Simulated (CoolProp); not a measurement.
A single-stage vapour-compression cycle with the fluid: evaporating at 223.15 K (dew point), condensing at 291.15 K (bubble point), superheat 8 K, subcooling 2 K, compressor efficiency 0.85, no pressure losses. The same conditions are run with several fluids, on thermodynamics alone (safety and materials aside).

The numbers come from the reference Helmholtz-energy equation of state of each fluid (R1234ze(E): Thol 2016; propylene: Lemmon 2013; CH2F2 (R32): Tillner-Roth 1997; CH3F (R41): Lemmon 2006; dimethyl ether: Wu 2011; R13: Platzer 1990) in CoolProp. The equations of Platzer and Polt are older, rougher fits.

Rank R1234ze(E), propylene, CH2F2 (R32), CH3F (R41), dimethyl ether, R13 by cooling COP, highest first.

dimethyl ether (2.17), propylene (2.08), R1234ze(E) (2.06), CH2F2 (R32) (2.01), CH3F (R41) (1.81), R13 (1.49)

```json
[
 {"fluid": "R1234ze(E)", "pressure ratio": "19.2", "discharge temperature (K)": "315.9", "refrigerating effect (kJ/kg)": "133", "volumetric capacity (kJ/m³)": "168"},
 {"fluid": "propylene", "pressure ratio": "10.6", "discharge temperature (K)": "338.4", "refrigerating effect (kJ/kg)": "297", "volumetric capacity (kJ/m³)": "608"},
 {"fluid": "CH2F2 (R32)", "pressure ratio": "12.7", "discharge temperature (K)": "400.7", "refrigerating effect (kJ/kg)": "276", "volumetric capacity (kJ/m³)": "854"},
 {"fluid": "CH3F (R41)", "pressure ratio": "8.33", "discharge temperature (K)": "391.5", "refrigerating effect (kJ/kg)": "295", "volumetric capacity (kJ/m³)": "2220"},
 {"fluid": "dimethyl ether", "pressure ratio": "16.4", "discharge temperature (K)": "352.0", "refrigerating effect (kJ/kg)": "353", "volumetric capacity (kJ/m³)": "251"},
 {"fluid": "R13", "pressure ratio": "7.26", "discharge temperature (K)": "325.8", "refrigerating effect (kJ/kg)": "62.2", "volumetric capacity (kJ/m³)": "1570"}
]
```
